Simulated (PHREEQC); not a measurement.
PHREEQC input (ion-association model, wateq4f.dat):

```
SOLUTION 1
  temp 20
  units mmol/kgw
  pH 7 charge
  F 17.2
  Cs 4.7
  Si 0.25
END
```

Output (species under 1e-10 mol/kgw left out):

```
Initial solution 1.

-----------------------------Solution composition------------------------------

	Elements           Molality       Moles

	Cs                4.700e-03   4.700e-03
	F                 1.720e-02   1.720e-02
	Si                2.500e-04   2.500e-04

----------------------------Description of solution----------------------------

                                       pH  =   2.869      Charge balance
                                       pe  =   4.000
                        Activity of water  =   1.000
                 Ionic strength (mol/kgw)  =   6.409e-03
                       Mass of water (kg)  =   1.000e+00
                 Total alkalinity (eq/kg)  =  -1.250e-02
                       Temperature (°C)  =  20.00
                  Electrical balance (eq)  =  -2.385e-18
 Percent error, 100*(Cat-|An|)/(Cat+|An|)  =  -0.00
                               Iterations  =  12
                                  Total H  = 1.110239e+02
                                  Total O  = 5.550622e+01

----------------------------Distribution of species----------------------------

                                               Log       Log       Log    mole V
   Species          Molality    Activity  Molality  Activity     Gamma  cm³/mol

   H+              1.459e-03   1.353e-03    -2.836    -2.869    -0.033      0.00
   H2O             5.551e+01   9.996e-01     1.744    -0.000     0.000     18.05
Cs            4.700e-03
   Cs+             4.700e-03   4.321e-03    -2.328    -2.364    -0.037     (0)
F             1.720e-02
   HF              9.312e-03   9.326e-03    -2.031    -2.030     0.001     (0)
   F-              5.471e-03   5.024e-03    -2.262    -2.299    -0.037     (0)
   H2F2            2.704e-04   2.708e-04    -3.568    -3.567     0.001     (0)
   SiF6-2          2.500e-04   1.798e-04    -3.602    -3.745    -0.143     (0)
   HF2-            1.877e-04   1.724e-04    -3.726    -3.764    -0.037     (0)
Si            2.500e-04
   SiF6-2          2.500e-04   1.798e-04    -3.602    -3.745    -0.143     (0)
   H4SiO4          1.376e-09   1.378e-09    -8.861    -8.861     0.001     (0)

------------------------------Saturation indices-------------------------------

  Phase               SI** log IAP   log K(293 K,   1 atm)

  Chalcedony       -5.25     -8.86   -3.61  SiO2
  Cristobalite     -5.20     -8.86   -3.66  SiO2
  H2(g)           -13.74    -16.87   -3.13  H2
  H2O(g)           -1.64     -0.00    1.64  H2O
  O2(g)           -57.44    -60.29   -2.85  O2
  Quartz           -4.81     -8.86   -4.06  SiO2
  Silicagel        -5.79     -8.86   -3.07  SiO2
  SiO2(a)          -6.11     -8.86   -2.75  SiO2

**For a gas, SI = log10(fugacity). Fugacity = pressure * phi / 1 atm.
  For ideal gases, phi = 1.
```

Precipitation was switched off in this run. Species that the database lacks are ignored. SiF6-2 is the database's only silicon fluoride. Rows of some solids may be left out of the saturation table. The pe isn't typed and stays at its default of 4, so the indices of metals, sulfur and redox gases mean little.
